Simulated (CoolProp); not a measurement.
A single-stage vapour-compression cycle with 1-butene: evaporating at 277.15 K (dew point), condensing at 316.15 K (bubble point), superheat 8 K, subcooling 0 K, compressor efficiency 0.8, no pressure losses. Each further row changes one setting.

The numbers come from the reference Helmholtz-energy equation of state, Lemmon 2005 in CoolProp. It is a short technical equation, of lower accuracy than the large ones.

| case | cooling COP | pressure ratio | discharge temperature (K) | refrigerating effect (kJ/kg) | volumetric capacity (kJ/m³) |
|---|---|---|---|---|---|
| as stated | 4.85 | 3.33 | 331.6 | 305 | 1130 |
| evaporating temperature 282.15 K | 5.78 | 2.80 | ___ | 311 | 1360 |
| condensing temperature 311.15 K | 5.71 | 2.91 | 326.1 | 317 | 1170 |
| subcooling 5 K | ___ | 3.33 | 331.6 | 317 | 1170 |
| superheat 18 K | 4.90 | 3.33 | 341.6 | 320 | 1140 |
| compressor efficiency 0.7 | 4.25 | 3.33 | ___ | 305 | 1130 |

Task: What belongs in the gaps?

Result: 
- evaporating temperature 282.15 K, discharge temperature (K): 330.1
- subcooling 5 K, cooling COP: 5.05
- compressor efficiency 0.7, discharge temperature (K): 336.5
